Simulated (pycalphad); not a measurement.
**Phase fractions of Mg-0.8Si-1.28Cu (at.%)**

Source of the numbers: pycalphad with the COST 507 light-alloy database (1999); pressure 1 atm. The database dates from 1999; later assessments differ in places, in temperatures and in the compounds included. Phase fractions are per mole of atoms. Diffusion is slow at the low end, where real alloys seldom reach equilibrium.

```json
[
 {"T (°C)": "677", "liquid": "1.000", "hcp": "-", "MG2SI": "-", "CUMG2": "-"},
 {"T (°C)": "627", "liquid": "0.699", "hcp": "0.301", "MG2SI": "-", "CUMG2": "-"},
 {"T (°C)": "577", "liquid": "(withheld)", "hcp": "(withheld)", "MG2SI": "(withheld)", "CUMG2": "-"},
 {"T (°C)": "527", "liquid": "0.100", "hcp": "0.881", "MG2SI": "0.019", "CUMG2": "-"},
 {"T (°C)": "477", "liquid": "-", "hcp": "0.939", "MG2SI": "0.024", "CUMG2": "0.037"},
 {"T (°C)": "427", "liquid": "-", "hcp": "0.938", "MG2SI": "0.024", "CUMG2": "0.038"},
 {"T (°C)": "377", "liquid": "-", "hcp": "0.938", "MG2SI": "0.024", "CUMG2": "0.038"},
 {"T (°C)": "327", "liquid": "-", "hcp": "0.938", "MG2SI": "0.024", "CUMG2": "0.038"},
 {"T (°C)": "277", "liquid": "-", "hcp": "0.938", "MG2SI": "0.024", "CUMG2": "0.038"},
 {"T (°C)": "227", "liquid": "-", "hcp": "0.938", "MG2SI": "0.024", "CUMG2": "0.038"},
 {"T (°C)": "177", "liquid": "-", "hcp": "0.938", "MG2SI": "0.024", "CUMG2": "0.038"},
 {"T (°C)": "127", "liquid": "-", "hcp": "0.938", "MG2SI": "0.024", "CUMG2": "0.038"},
 {"T (°C)": "77", "liquid": "-", "hcp": "0.938", "MG2SI": "0.024", "CUMG2": "0.038"}
]
```

### Question
Complete the blanks.

### Answer

- 577, liquid: 0.167
- 577, hcp: 0.817
- 577, MG2SI: 0.015

Database names, with the compositions (at.%) that they take in these runs: MG2SI: Mg 67 Si 33; CUMG2: Mg 67 Cu 33.
